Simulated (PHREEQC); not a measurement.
Part of a PHREEQC output (ion-association model, wateq4f.dat) (species under 1e-09 mol/kgw left out):

```
Initial solution 1.

-----------------------------Solution composition------------------------------

	Elements           Molality       Moles

	Cl                1.300e-01   1.300e-01
	Na                3.299e-01   3.299e-01
	P                 3.900e-03   3.900e-03
	S(6)              9.800e-02   9.800e-02

----------------------------Description of solution----------------------------

                                       pH  =   4.848      Charge balance
                                       pe  =   4.000
                        Activity of water  =   0.991
                 Ionic strength (mol/kgw)  =   3.767e-01
                       Mass of water (kg)  =   1.000e+00
                 Total alkalinity (eq/kg)  =  -1.237e-16
                       Temperature (°C)  =  25.00
                  Electrical balance (eq)  =   8.604e-16
 Percent error, 100*(Cat-|An|)/(Cat+|An|)  =   0.00
                               Iterations  =   9
                                  Total H  = 1.110202e+02
                                  Total O  = 5.591382e+01

----------------------------Distribution of species----------------------------

                                               Log       Log       Log    mole V
   Species          Molality    Activity  Molality  Activity     Gamma  cm³/mol

   H+              1.835e-05   1.420e-05    -4.736    -4.848    -0.111      0.00
   OH-             1.066e-09   6.984e-10    -8.972    -9.156    -0.184     (0)
   H2O             5.551e+01   9.909e-01     1.744    -0.004     0.000     18.07
Cl            1.300e-01
   Cl-             1.300e-01   8.631e-02    -0.886    -1.064    -0.178     (0)
Na            3.299e-01
   Na+             3.043e-01   2.179e-01    -0.517    -0.662    -0.145     (0)
   NaSO4-          2.563e-02   1.815e-02    -1.591    -1.741    -0.150     (0)
   NaHPO4-         7.127e-06   5.047e-06    -5.147    -5.297    -0.150     (0)
P             3.900e-03
   H2PO4-          3.838e-03   2.718e-03    -2.416    -2.566    -0.150     (0)
   HPO4-2          4.993e-05   1.188e-05    -4.302    -4.925    -0.624     (0)
   NaHPO4-         7.127e-06   5.047e-06    -5.147    -5.297    -0.150     (0)
   H3PO4           5.211e-06   5.683e-06    -5.283    -5.245     0.038     (0)
S(6)          9.800e-02
   SO4-2           7.233e-02   1.662e-02    -1.141    -1.779    -0.639     (0)
   NaSO4-          2.563e-02   1.815e-02    -1.591    -1.741    -0.150     (0)
   HSO4-           3.350e-05   2.296e-05    -4.475    -4.639    -0.164     (0)

------------------------------Saturation indices-------------------------------

  Phase               SI** log IAP   log K(298 K,   1 atm)

  H2(g)           -17.70    -20.85   -3.15  H2
  H2O(g)           -1.51     -0.00    1.51  H2O
  Halite           -3.31     -1.73    1.58  NaCl
  Mirabilite       -2.03     -3.14   -1.11  Na2SO4:10H2O
  O2(g)           -47.81    -50.70   -2.89  O2
  Thenardite       -2.92     -3.10   -0.18  Na2SO4

**For a gas, SI = log10(fugacity). Fugacity = pressure * phi / 1 atm.
  For ideal gases, phi = 1.
```

Q: What share of the Na does its main species hold, and what mean charge does dissolved Na carry?

A: Na+ holds 92 % of the Na; over all its species the charge per Na is 0.84.

No solid was allowed to form. H3PO4, which wateq4f.dat lacks, is added to it with the constant of phreeqc.dat. Rows of some solids may be left out of the saturation table. The pe isn't typed and stays at its default of 4, so the indices of metals, sulfur and redox gases mean little.
